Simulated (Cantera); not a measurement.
**Reactions in the system B-N-O**

Source: NASA polynomial tables (part measured, part estimated), evaluated in Cantera. Values are per mole of reaction as written; species without (g) are pure solids or liquids, kept so even where they would boil at 1 bar.

B + NO₂(g) ⇌ 2 O(g) + BN

```
T (K)  ΔH° (kJ)  ΔS° (J/K)  ΔG° (kJ)  log10 K
-----  --------  ---------  --------  -------
300       213.3       91.0     186.0   -32.38
1698      225.3      108.1      41.8    -1.29
1748      225.6      108.2      36.4    -1.09
1798      225.9      108.4      31.0    -0.90
1848      226.1      108.5      25.6    -0.72
1898      226.3      108.6      20.2    -0.56
1948      226.5      108.7      14.7    -0.40
1998      226.7      108.8       9.3    -0.24
```

7 O₃(g) + 6 BN ⇌ 3 B₂O₃(g) + 6 NO₂(g)

```csv
T (K),ΔH° (kJ),ΔS° (J/K),ΔG° (kJ),log10 K
300,-1789.8,530.8,-1949.0,339.35
1698,-1847.3,479.0,-2660.7,81.85
1748,-1851.3,476.7,-2684.6,80.22
1798,-1855.7,474.2,-2708.3,78.68
1848,-1860.3,471.7,-2732.0,77.22
1898,-1865.2,469.1,-2755.5,75.83
1948,-1870.5,466.3,-2778.9,74.51
1998,-1876.1,463.5,-2802.1,73.26
```

4 B₂O₃(g) + 3 N₂(g) ⇌ 6 NO₂(g) + 8 B

```tsv
T (K)	ΔH° (kJ)	ΔS° (J/K)	ΔG° (kJ)	log10 K
300	3549.0	-222.6	3615.7	-629.54
1698	3588.1	-194.7	3918.8	-120.55
1748	3590.7	-193.2	3928.4	-117.39
1798	3593.4	-191.7	3938.1	-114.41
1848	3596.2	-190.2	3947.6	-111.58
1898	3598.9	-188.7	3957.1	-108.90
1948	3601.8	-187.2	3966.5	-106.36
1998	3604.8	-185.7	3975.8	-103.94
```
